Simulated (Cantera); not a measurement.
A Cantera script and what it prints.

```python
import numpy as np
import cantera as ct

gas_names = """
    F H2 PbS H2S SF4 S2 Pb
""".split()
cond_names = """
    PbF2(a) PbF2(b) PbF2(L)
""".split()


# ... load() reads the species with a 1 bar reference pressure and builds the phases ...
species = {s.name: s for s in load("nasa_gas.yaml", gas_names) + load("nasa_condensed.yaml", cond_names)}
# Each term lists the table entries of one substance; the one whose range holds T is used.
reactions = {
    '2 F(g) + H2(g) + PbS(g) = PbF2 + H2S(g)':
        [(-2, ['F']), (-1, ['H2']), (-1, ['PbS']), (1, ['PbF2(a)', 'PbF2(b)', 'PbF2(L)']), (1, ['H2S'])],
    '6 F(g) + PbS(g) = SF4(g) + PbF2':
        [(-6, ['F']), (-1, ['PbS']), (1, ['SF4']), (1, ['PbF2(a)', 'PbF2(b)', 'PbF2(L)'])],
    '2 PbS(g) = S2(g) + 2 Pb(g)':
        [(-2, ['PbS']), (1, ['S2']), (2, ['Pb'])],
}


def pick(names, T):
    return next(species[n] for n in names if species[n].thermo.min_temp <= T <= species[n].thermo.max_temp)


results = []
for label, terms in reactions.items():
    print(label)
    print("     T/K   dH/kJ  dS/(J/K)   dG/kJ   log10 K")
    for T in [300, 900, 1000, 1100, 1200, 1300, 1400, 1500, 1600, 1700]:
        used = [(nu, pick(names, T)) for nu, names in terms]
        dH = sum(nu * s.thermo.h(T) for nu, s in used) / 1e6
        dS = sum(nu * s.thermo.s(T) for nu, s in used) / 1e3
        dG = dH - T * dS / 1e3
        logK = -dG * 1e6 / (ct.gas_constant * T * np.log(10))
        results.append((label, T, dH, dS, dG, logK, [s.name for _, s in used]))
        print(f"{T:8g} {dH:8.1f} {dS:8.1f} {dG:8.1f} {logK:8.2f}")
```

Output:

```
2 F(g) + H2(g) + PbS(g) = PbF2 + H2S(g)
     T/K   dH/kJ  dS/(J/K)   dG/kJ   log10 K
     300   -988.1   -380.9   -873.8   152.14
     900   -970.2   -355.2   -650.6    37.76
    1000   -967.7   -352.6   -615.2    32.13
    1100   -965.9   -350.8   -580.0    27.54
    1200   -946.6   -333.5   -546.4    23.78
    1300   -941.9   -329.8   -513.2    20.62
    1400   -937.2   -326.2   -480.4    17.93
    1500   -932.4   -322.9   -448.0    15.60
    1600   -927.5   -319.8   -415.9    13.58
    1700   -922.6   -316.8   -384.0    11.80
6 F(g) + PbS(g) = SF4(g) + PbF2
     T/K   dH/kJ  dS/(J/K)   dG/kJ   log10 K
     300  -2048.3   -791.4  -1810.9   315.30
     900  -2031.8   -770.2  -1338.6    77.69
    1000  -2029.0   -767.2  -1261.7    65.91
    1100  -2026.8   -765.2  -1185.1    56.28
    1200  -2007.2   -747.6  -1110.1    48.32
    1300  -2002.2   -743.6  -1035.6    41.61
    1400  -1997.2   -739.8   -961.4    35.87
    1500  -1992.1   -736.3   -887.6    30.91
    1600  -1986.9   -733.0   -814.1    26.58
    1700  -1981.7   -729.8   -741.0    22.77
2 PbS(g) = S2(g) + 2 Pb(g)
     T/K   dH/kJ  dS/(J/K)   dG/kJ   log10 K
     300    255.2     76.2    232.3   -40.45
     900    257.3     80.1    185.2   -10.75
    1000    257.7     80.5    177.2    -9.26
    1100    258.1     80.8    169.1    -8.03
    1200    258.5     81.2    161.0    -7.01
    1300    258.9     81.6    152.9    -6.14
    1400    259.4     81.9    144.7    -5.40
    1500    260.0     82.4    136.5    -4.75
    1600    260.8     82.8    128.2    -4.19
    1700    261.6     83.3    119.9    -3.69
```

Source: NASA polynomial tables (part measured, part estimated), evaluated in Cantera. Condensed species are held in their standard states even where they would react or evaporate.
